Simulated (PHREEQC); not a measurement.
PHREEQC input (Pitzer model, pitzer.dat):

```
SOLUTION 1
  temp 50
  units mol/kgw
  pH 7 charge
  Cl 0.0245
  Na 0.0064
  K 0.0057
  Mg 0.0062
  C(4) 1 CO2(g) -3.4
END
```

Output (species under 1e-12 mol/kgw left out):

```
Initial solution 1.

-----------------------------Solution composition------------------------------

	Elements           Molality       Moles

	C(4)              1.008e-05   1.008e-05  Equilibrium with CO2(g)
	Cl                2.450e-02   2.450e-02
	K                 5.700e-03   5.700e-03
	Mg                6.200e-03   6.200e-03
	Na                6.400e-03   6.400e-03

----------------------------Description of solution----------------------------

                                       pH  =   5.688      Charge balance
                                       pe  =   4.000
    Specific Conductance (µS/cm,  50°C)  = 4612
                        Density (g/cm³)  =   0.98904
                               Volume (L)  =   1.01248
                        Activity of water  =   0.999
                 Ionic strength (mol/kgw)  =   3.070e-02
                       Mass of water (kg)  =   1.000e+00
                 Total alkalinity (eq/kg)  =   2.048e-17
                       Total CO2 (mol/kg)  =   1.008e-05
                       Temperature (°C)  =  50.00
                  Electrical balance (eq)  =   4.431e-13
 Percent error, 100*(Cat-|An|)/(Cat+|An|)  =   0.00
                               Iterations  =  22
                         Gamma iterations  =   3
                      Osmotic coefficient  =   0.92842
                         Density of water  =   0.98803
                                  Total H  = 1.110124e+02
                                  Total O  = 5.550624e+01

----------------------------Distribution of species----------------------------

                                                    MacInnes  MacInnes
                                MacInnes       Log       Log       Log    mole V
   Species          Molality    Activity  Molality  Activity     Gamma  cm³/mol

   H+              2.415e-06   2.049e-06    -5.617    -5.688    -0.071      0.00
   OH-             3.253e-08   2.669e-08    -7.488    -7.574    -0.086     -3.59
   H2O             5.551e+01   9.993e-01     1.744    -0.000     0.000     18.23
C(4)          1.008e-05
   CO2             7.719e-06   7.748e-06    -5.112    -5.111     0.002     35.66
   HCO3-           2.361e-06   2.004e-06    -5.627    -5.698    -0.071     25.98
   MgCO3           2.503e-10   2.503e-10    -9.602    -9.602     0.000    -17.10
   CO3-2           1.411e-10   6.389e-11    -9.850   -10.195    -0.344     -2.19
Cl            2.450e-02
   Cl-             2.450e-02   2.057e-02    -1.611    -1.687    -0.076     18.40
K             5.700e-03
   K+              5.700e-03   4.793e-03    -2.244    -2.319    -0.075      9.73
Mg            6.200e-03
   Mg+2            6.200e-03   3.189e-03    -2.208    -2.496    -0.289    -22.27
   MgOH+           2.051e-08   1.808e-08    -7.688    -7.743    -0.055     (0)
   MgCO3           2.503e-10   2.503e-10    -9.602    -9.602     0.000    -17.10
Na            6.400e-03
   Na+             6.400e-03   5.404e-03    -2.194    -2.267    -0.073     -0.33

------------------------------Saturation indices-------------------------------

  Phase               SI** log IAP   log K(323 K,   1 atm)

  Bischofite      -10.16     -5.87    4.28  MgCl2:6H2O
  Brucite          -7.04    -17.64  -10.60  Mg(OH)2
  Carnallite      -14.33     -9.88    4.45  KMgCl3:6H2O
  CO2(g)           -3.40     -5.11   -1.71  CO2	 Pressure   0.0 atm, phi 1.000
  H2O(g)           -0.92     -0.00    0.92  H2O
  Halite           -5.57     -3.95    1.62  NaCl
  Kalicinite       -8.26    -18.20   -9.94  KHCO3
  Magnesite        -4.77    -12.69   -7.92  MgCO3
  MgCl2_2H2O      -18.51     -5.87   12.64  MgCl2:2H2O
  MgCl2_4H2O      -12.35     -5.87    6.47  MgCl2:4H2O
  Nahcolite        -7.41    -18.15  -10.74  NaHCO3
  Natron          -13.91    -14.73   -0.82  Na2CO3:10H2O
  Sylvite          -5.12     -4.01    1.12  KCl
  Trona           -21.50    -32.88  -11.38  Na3H(CO3)2:2H2O

**For a gas, SI = log10(fugacity). Fugacity = pressure * phi / 1 atm.
  For ideal gases, phi = 1.
```

This is a speciation only: nothing precipitates in the calculation. Constants without temperature data keep their 25 °C values here. Rows of some solids may be left out of the saturation table. The pe isn't typed and stays at its default of 4, so the indices of metals, sulfur and redox gases mean little. Solids whose constants lack an enthalpy keep their 25 °C log K in the table.
